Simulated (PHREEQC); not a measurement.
PHREEQC input (ion-association model, phreeqc.dat):

```
SOLUTION 1
  temp 25
  units mol/kgw
  pH 7 charge
  F 0.0027
  Cl 0.05306
  Na 6e-05
  K 0.053
END
```

Output (species under 1e-10 mol/kgw left out):

```
Initial solution 1.

-----------------------------Solution composition------------------------------

	Elements           Molality       Moles

	Cl                5.306e-02   5.306e-02
	F                 2.700e-03   2.700e-03
	K                 5.300e-02   5.300e-02
	Na                6.000e-05   6.000e-05

----------------------------Description of solution----------------------------

                                       pH  =   2.987      Charge balance
                                       pe  =   4.000
    Specific Conductance (µS/cm,  25°C)  = 7312
                        Density (g/cm³)  =   0.99957
                               Volume (L)  =   1.00444
                        Activity of water  =   0.998
                 Ionic strength (mol/kgw)  =   5.427e-02
                       Mass of water (kg)  =   1.000e+00
                 Total alkalinity (eq/kg)  =  -2.700e-03
                       Temperature (°C)  =  25.00
                  Electrical balance (eq)  =  -4.148e-16
 Percent error, 100*(Cat-|An|)/(Cat+|An|)  =  -0.00
                               Iterations  =   7
                                  Total H  = 1.110151e+02
                                  Total O  = 5.550622e+01

----------------------------Distribution of species----------------------------

                                               Log       Log       Log    mole V
   Species          Molality    Activity  Molality  Activity     Gamma  cm³/mol

   H+              1.212e-03   1.030e-03    -2.917    -2.987    -0.070      0.00
   H2O             5.551e+01   9.981e-01     1.744    -0.001     0.000     18.07
Cl            5.306e-02
   Cl-             5.306e-02   4.292e-02    -1.275    -1.367    -0.092     18.26
F             2.700e-03
   HF              1.482e-03   1.500e-03    -2.829    -2.824     0.005     12.50
   F-              1.205e-03   9.709e-04    -2.919    -3.013    -0.094     -1.13
   HF2-            6.845e-06   5.589e-06    -5.165    -5.253    -0.088     22.25
   NaF             2.714e-08   2.748e-08    -7.566    -7.561     0.005      7.26
K             5.300e-02
   K+              5.300e-02   4.279e-02    -1.276    -1.369    -0.093      9.18
Na            6.000e-05
   Na+             5.997e-05   4.919e-05    -4.222    -4.308    -0.086     -1.20
   NaF             2.714e-08   2.748e-08    -7.566    -7.561     0.005      7.26

------------------------------Saturation indices-------------------------------

  Phase               SI** log IAP   log K(298 K,   1 atm)

  H2(g)           -14.02    -17.12   -3.10  H2
  H2O(g)           -1.50     -0.00    1.50  H2O
  Halite           -7.25     -5.68    1.57  NaCl
  O2(g)           -55.24    -58.13   -2.89  O2
  Sylvite          -3.64     -2.74    0.90  KCl

**For a gas, SI = log10(fugacity). Fugacity = pressure * phi / 1 atm.
  For ideal gases, phi = 1.
```

No solid was allowed to form. Rows of some solids may be left out of the saturation table. The pe isn't typed and stays at its default of 4, so the indices of metals, sulfur and redox gases mean little.
